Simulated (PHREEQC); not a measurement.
A solution holds 2.8 mmol/kgw Pb(NO3)2, 0.62 mmol/kgw MgSO4 and 1.3 mmol/kgw HCl, at 25 °C. Closed to the air; pH follows from the charge balance.

Model: ion-association model, phreeqc.dat, run in PHREEQC.

Task: Give the saturation index SI = log(IAP/K) of Pb(OH)2 (Pb(OH)2), Anglesite (PbSO4), before anything precipitates. Which could form?

Result: Pb(OH)2 -5.08; Anglesite +1.36. Supersaturated: Anglesite. (pH 2.94.)
